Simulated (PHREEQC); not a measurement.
# Leach liquor: speciation

A solution holds 0.0055 mol/kgw HCl, 0.0012 mol/kgw LiCl and 0.0016 mol/kgw Fe2(SO4)3, at 8.3 °C. Closed to the air; pH follows from the charge balance.

Computed with PHREEQC (ion-association model, phreeqc.dat).

**Question.** Give the saturation index SI = log(IAP/K) of Hematite (Fe2O3), Goethite (FeOOH), before anything precipitates. Which could form?

**Answer.** Hematite +9.35; Goethite +3.71. Supersaturated: Hematite, Goethite. (pH 2.33.)

Away from 25 °C the constants follow the database's enthalpies or fits; those with neither stay at their 25 °C values.
